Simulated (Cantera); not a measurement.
## Fe2O3 + SO3 + H2O + H2S (roasting and sulfation)

Charge: 1 mol Fe2O3, 2.8 mol SO3, 4.4 mol H2O, a varied amount of H2S, equilibrated at 28000 Pa.

These are equilibrium values from Cantera (NASA tables, ideal gas, pure condensed phases), not measurements of a reactor. Candidate condensed phases: Fe, FeO, Fe(OH)2, Fe(OH)3, FeS, FeSO4, FeS2, Fe2O3, Fe2(SO4)3, Fe3O4, H2O, H2SO4, S; 22 gas species. Metal and sulfide melt together well below either melting point, which pure phases cannot show. Mutual solubility and eutectic melting of coexisting phases are not modelled. The tables' stoichiometric FeO is somewhat more stable than real wüstite, so its field is too wide. FeO, FeS: taken at fixed stoichiometry. Rates play no part.

Stable condensed phases:

```
T in K \ n(H2S) in mol
         0.063  0.12  0.22   0.4  0.74   1.4   2.5   4.6
   1448      A     A     A     A     A     B     C     D
   1398      A     A     A     A     A     B     D     E
   1348      A     A     A     A     A     F     D     E
   1298      A     A     A     A     A     F     G     E
   1248      A     A     A     A     A     F     G     E
   1198      A     A     A     A     A     F     G     E
   1148      A     A     A     A     A     F     G     E
   1098      A     A     A     A     A     F     G     E
   1048      A     A     A     A     A     F     G     E
    998      A     A     A     A     A     G     G     E
    948      A     A     A     A     A     G     G     E
```

A: Fe2O3; B: FeO + Fe3O4; C: FeO; D: FeO + FeS; E: FeS; F: Fe3O4; G: FeS + Fe3O4.
